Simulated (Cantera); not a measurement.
A perfectly stirred reactor is fed with C₂H₆ : O₂ : N₂ = 0.0022 : 0.015 : 1 (molar parts), equivalence ratio 0.51, at 1200 Torr; it is held at 1325 K, and followed from long to short residence time.

Model: GRI-Mech 3.0 (53 species, 325 reactions), integrated in Cantera.

Predict: x(C₂H₆) at τ = 3.70 s; x(O₂) at τ = 3.70 s; x(H₂O) at τ = 3.70 s; x(H₂) at τ = 3.70 s; x(C₂H₆) at τ = 0.130 s; x(O₂) at τ = 0.130 s; x(HCN) at τ = 0.130 s; x(H₂O) at τ = 0.130 s; x(H₂) at τ = 0.130 s.


```json
{
  "x(C₂H₆) at τ = 3.70 s": "2.03e-7",
  "x(O₂) at τ = 3.70 s": "0.00718",
  "x(H₂O) at τ = 3.70 s": "0.00647",
  "x(H₂) at τ = 3.70 s": "1.51e-6",
  "x(C₂H₆) at τ = 0.130 s": "1.58e-6",
  "x(O₂) at τ = 0.130 s": "0.00725",
  "x(HCN) at τ = 0.130 s": "1.30e-9",
  "x(H₂O) at τ = 0.130 s": "0.00643",
  "x(H₂) at τ = 0.130 s": "1.48e-5"
}
```
